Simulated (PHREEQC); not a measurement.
Part of a PHREEQC output (ion-association model, wateq4f.dat) (species under 1e-09 mol/kgw left out):

```
Initial solution 1.

-----------------------------Solution composition------------------------------

	Elements           Molality       Moles

	B                 8.600e-03   8.600e-03
	Cu(2)             4.300e-03   4.300e-03
	F                 3.440e-02   3.440e-02
	S(6)              3.100e-02   3.100e-02

----------------------------Description of solution----------------------------

                                       pH  =   1.458      Charge balance
                                       pe  =   4.000
                        Activity of water  =   0.998
                 Ionic strength (mol/kgw)  =   6.078e-02
                       Mass of water (kg)  =   1.000e+00
                 Total alkalinity (eq/kg)  =  -8.780e-02
                       Temperature (°C)  =  25.00
                  Electrical balance (eq)  =   8.233e-12
 Percent error, 100*(Cat-|An|)/(Cat+|An|)  =   0.00
                               Iterations  =  10
                                  Total H  = 1.110859e+02
                                  Total O  = 5.563596e+01

----------------------------Distribution of species----------------------------

                                               Log       Log       Log    mole V
   Species          Molality    Activity  Molality  Activity     Gamma  cm³/mol

   H+              4.121e-02   3.486e-02    -1.385    -1.458    -0.073      0.00
   H2O             5.551e+01   9.984e-01     1.744    -0.001     0.000     18.07
B             8.600e-03
   BF4-            6.445e-03   5.066e-03    -2.191    -2.295    -0.105     (0)
   H3BO3           1.760e-03   1.785e-03    -2.754    -2.748     0.006     (0)
   BF3OH-          3.313e-04   2.604e-04    -3.480    -3.584    -0.105     (0)
   BF2(OH)2-       6.328e-05   4.974e-05    -4.199    -4.303    -0.105     (0)
   BF(OH)3-        1.237e-07   9.720e-08    -6.908    -7.012    -0.105     (0)
Cu(2)         4.300e-03
   Cu+2            3.018e-03   1.384e-03    -2.520    -2.859    -0.338     (0)
   CuSO4           1.278e-03   1.296e-03    -2.894    -2.887     0.006     (0)
   CuF+            4.254e-06   3.446e-06    -5.371    -5.463    -0.092     (0)
F             3.440e-02
   HF              7.051e-03   7.150e-03    -2.152    -2.146     0.006     (0)
   BF4-            6.445e-03   5.066e-03    -2.191    -2.295    -0.105     (0)
   BF3OH-          3.313e-04   2.604e-04    -3.480    -3.584    -0.105     (0)
   F-              1.714e-04   1.368e-04    -3.766    -3.864    -0.098     (0)
   H2F2            1.314e-04   1.332e-04    -3.881    -3.875     0.006     (0)
   BF2(OH)2-       6.328e-05   4.974e-05    -4.199    -4.303    -0.105     (0)
   HF2-            4.703e-06   3.753e-06    -5.328    -5.426    -0.098     (0)
   CuF+            4.254e-06   3.446e-06    -5.371    -5.463    -0.092     (0)
   BF(OH)3-        1.237e-07   9.720e-08    -6.908    -7.012    -0.105     (0)
S(6)          3.100e-02
   HSO4-           1.921e-02   1.554e-02    -1.716    -1.809    -0.092     (0)
   SO4-2           1.051e-02   4.585e-03    -1.978    -2.339    -0.360     (0)
   CuSO4           1.278e-03   1.296e-03    -2.894    -2.887     0.006     (0)

------------------------------Saturation indices-------------------------------

  Phase               SI** log IAP   log K(298 K,   1 atm)

  Antlerite       -13.38     -5.09    8.29  Cu3(OH)4SO4
  Brochantite     -20.37     -5.03   15.34  Cu4(OH)6SO4
  Chalcanthite     -2.56     -5.20   -2.64  CuSO4:5H2O
  Cu(OH)2          -8.58      0.06    8.64  Cu(OH)2
  CuF2             -9.97    -10.59   -0.62  CuF2
  CuF2:2H2O        -6.04    -10.59   -4.55  CuF2:2H2O
  CuOCuSO4        -16.67     -5.14   11.53  CuO:CuSO4
  CuSO4            -8.21     -5.20    3.01  CuSO4
  H2(g)           -10.92    -14.07   -3.15  H2
  H2O(g)           -1.51     -0.00    1.51  H2O
  Langite         -21.82     -5.03   16.79  Cu4(OH)6SO4:H2O
  O2(g)           -61.36    -64.25   -2.89  O2
  Tenorite         -7.56      0.06    7.62  CuO

**For a gas, SI = log10(fugacity). Fugacity = pressure * phi / 1 atm.
  For ideal gases, phi = 1.
```

Problem. What share of the B does its main species hold, and what mean charge does dissolved B carry?

Solution. BF4- holds 75 % of the B; over all its species the charge per B is -0.80.

No solid was allowed to form. Species that the database lacks are ignored. Real BF4- forms and hydrolyses slowly; the run takes it at equilibrium. Rows of some solids may be left out of the saturation table. The pe isn't typed and stays at its default of 4, so the indices of metals, sulfur and redox gases mean little.
